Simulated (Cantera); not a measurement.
A closed system holds: 1 mol SiC, 0.013 mol CO₂, 86 mol N₂, at 13300 Pa.

Equilibrium computed with Cantera from the NASA thermochemical tables; the gas is ideal and each condensed phase is pure. Candidate condensed phases: C, Si, SiC, SiO₂, Si₂N₂O, Si₃N₄; 34 gas species. Rates play no part.

Which condensed phases are stable at each of these points (T (K)): 1898, 1923, 1948, 1973, 1998, 2023, 2048, 2073, 2098, 2123, 2148, 2173, 2198, 2223?


```tsv
T (K)	condensed phases	Si condensed (%)
1898	SiC(s)	99.2
1923	SiC(s)	99.2
1948	SiC(s)	99.1
1973	SiC(s)	99.1
1998	SiC(s)	99.0
2023	SiC(s)	98.9
2048	SiC(s)	98.8
2073	SiC(s)	98.7
2098	SiC(s)	98.6
2123	SiC(s)	98.5
2148	SiC(s)	98.3
2173	C(graphite) + SiC(s)	97.7
2198	C(graphite) + SiC(s)	96.7
2223	C(graphite) + SiC(s)	95.5
```

From 1898 K to 2148 K the condensed part is SiC(s). From 2173 K to 2223 K the condensed part is C(graphite) + SiC(s).
